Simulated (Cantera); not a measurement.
A Cantera script and what it prints.

```python
import numpy as np
import cantera as ct

gas_names = """
    O NO N2O
""".split()
cond_names = """
    ZrN(s) ZrN(L) Zr(a) Zr(b) Zr(L) ZrO2(a) ZrO2(b) ZrO2(L)
""".split()


# ... load() reads the species with a 1 bar reference pressure and builds the phases ...
species = {s.name: s for s in load("nasa_gas.yaml", gas_names) + load("nasa_condensed.yaml", cond_names)}
# Each term lists the table entries of one substance; the one whose range holds T is used.
reactions = {
    'ZrN + O(g) = NO(g) + Zr':
        [(-1, ['ZrN(s)', 'ZrN(L)']), (-1, ['O']), (1, ['NO']), (1, ['Zr(a)', 'Zr(b)', 'Zr(L)'])],
    'ZrO2 + 4 ZrN = 2 N2O(g) + 5 Zr':
        [(-1, ['ZrO2(a)', 'ZrO2(b)', 'ZrO2(L)']), (-4, ['ZrN(s)', 'ZrN(L)']), (2, ['N2O']), (5, ['Zr(a)', 'Zr(b)', 'Zr(L)'])],
}


def pick(names, T):
    return next(species[n] for n in names if species[n].thermo.min_temp <= T <= species[n].thermo.max_temp)


results = []
for label, terms in reactions.items():
    print(label)
    print("     T/K   dH/kJ  dS/(J/K)   dG/kJ   log10 K")
    for T in [1648, 1723, 1798, 1873, 1948, 2023, 2098]:
        used = [(nu, pick(names, T)) for nu, names in terms]
        dH = sum(nu * s.thermo.h(T) for nu, s in used) / 1e6
        dS = sum(nu * s.thermo.s(T) for nu, s in used) / 1e3
        dG = dH - T * dS / 1e3
        logK = -dG * 1e6 / (ct.gas_constant * T * np.log(10))
        results.append((label, T, dH, dS, dG, logK, [s.name for _, s in used]))
        print(f"{T:8g} {dH:8.1f} {dS:8.1f} {dG:8.1f} {logK:8.2f}")
```

Result:

```
ZrN + O(g) = NO(g) + Zr
     T/K   dH/kJ  dS/(J/K)   dG/kJ   log10 K
    1648    197.0     35.4    138.6    -4.39
    1723    196.2     34.9    136.0    -4.12
    1798    195.3     34.4    133.4    -3.88
    1873    194.5     34.0    130.8    -3.65
    1948    193.7     33.6    128.3    -3.44
    2023    193.0     33.2    125.8    -3.25
    2098    192.2     32.8    123.3    -3.07
ZrO2 + 4 ZrN = 2 N2O(g) + 5 Zr
     T/K   dH/kJ  dS/(J/K)   dG/kJ   log10 K
    1648   2695.2    393.0   2047.5   -64.89
    1723   2692.9    391.7   2018.0   -61.18
    1798   2690.8    390.5   1988.7   -57.77
    1873   2688.8    389.4   1959.5   -54.64
    1948   2687.0    388.5   1930.3   -51.76
    2023   2685.4    387.6   1901.2   -49.09
    2098   2683.9    386.9   1872.1   -46.61
```

Standard-state values (1 bar) from the NASA 1993 polynomials, evaluated with Cantera. ZrN: taken at fixed stoichiometry. Condensed species are held in their standard states even where they would react or evaporate.
